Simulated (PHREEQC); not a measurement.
Part of a PHREEQC output (Pitzer model, pitzer.dat) (species under 1e-09 mol/kgw left out):

```
Initial solution 1.

-----------------------------Solution composition------------------------------

	Elements           Molality       Moles

	B                 5.600e-03   5.600e-03
	C(4)              1.661e-03   1.661e-03  Equilibrium with CO2(g)
	Cl                5.500e-01   5.500e-01
	Na                5.528e-01   5.528e-01

----------------------------Description of solution----------------------------

                                       pH  =   8.313      Charge balance
                                       pe  =   4.000
    Specific Conductance (µS/cm,  20°C)  = 43448
                        Density (g/cm³)  =   1.02068
                               Volume (L)  =   1.01175
                        Activity of water  =   0.982
                 Ionic strength (mol/kgw)  =   5.529e-01
                       Mass of water (kg)  =   1.000e+00
                 Total alkalinity (eq/kg)  =   2.800e-03
                       Total CO2 (mol/kg)  =   1.661e-03
                       Temperature (°C)  =  20.00
                  Electrical balance (eq)  =  -4.491e-11
 Percent error, 100*(Cat-|An|)/(Cat+|An|)  =  -0.00
                               Iterations  =  18
                         Gamma iterations  =   4
                      Osmotic coefficient  =   0.92138
                         Density of water  =   0.99820
                                  Total H  = 1.110319e+02
                                  Total O  = 5.552906e+01

----------------------------Distribution of species----------------------------

                                                    MacInnes  MacInnes
                                MacInnes       Log       Log       Log    mole V
   Species          Molality    Activity  Molality  Activity     Gamma  cm³/mol

   OH-             2.271e-06   1.383e-06    -5.644    -5.859    -0.215     -3.09
   H+              5.786e-09   4.859e-09    -8.238    -8.313    -0.076      0.00
   H2O             5.551e+01   9.817e-01     1.744    -0.008     0.000     18.05
B             5.600e-03
   B(OH)3          4.519e-03   4.487e-03    -2.345    -2.348    -0.003     38.83
   B(OH)4-         1.076e-03   5.229e-04    -2.968    -3.282    -0.313     (0)
   B3O3(OH)4-      1.525e-06   5.720e-07    -5.817    -6.243    -0.426     (0)
   B4O5(OH)4-2     2.385e-08   1.333e-09    -7.622    -8.875    -1.253     (0)
C(4)          1.661e-03
   HCO3-           1.579e-03   1.064e-03    -2.802    -2.973    -0.172     25.96
   CO3-2           7.046e-05   9.002e-06    -4.152    -5.046    -0.894     -1.36
   CO2             1.134e-05   1.239e-05    -4.946    -4.907     0.038     34.19
Cl            5.500e-01
   Cl-             5.500e-01   3.529e-01    -0.260    -0.452    -0.193     18.54
Na            5.528e-01
   Na+             5.528e-01   3.932e-01    -0.257    -0.405    -0.148     -0.84

------------------------------Saturation indices-------------------------------

  Phase               SI** log IAP   log K(293 K,   1 atm)

  Borax            -6.08      6.38   12.46  Na2(B4O5(OH)4):8H2O
  Boric_acid,s     -2.32     -2.35   -0.03  B(OH)3
  CO2(g)           -3.50     -4.91   -1.41  CO2	 Pressure   0.0 atm, phi 1.000
  H2O(g)           -1.64     -0.01    1.63  H2O
  Halite           -2.43     -0.86    1.57  NaCl
  NaB5O8:5H2O      -9.71     -3.82    5.89  NaB5O8:5H2O
  NaBO2:4H2O       -4.03      5.54    9.57  NaBO2:4H2O
  Nahcolite        -3.02    -13.76  -10.74  NaHCO3
  Natron           -5.11     -5.94   -0.82  Na2CO3:10H2O
  Trona            -8.25    -19.64  -11.38  Na3H(CO3)2:2H2O

**For a gas, SI = log10(fugacity). Fugacity = pressure * phi / 1 atm.
  For ideal gases, phi = 1.
```

**Question.** What share of the C does its main species hold, and what mean charge does dissolved C carry?

**Answer.** HCO3- holds 95 % of the C; over all its species the charge per C is -1.04.

No solid was allowed to form. Rows of some solids may be left out of the saturation table. The pe isn't typed and stays at its default of 4, so the indices of metals, sulfur and redox gases mean little.
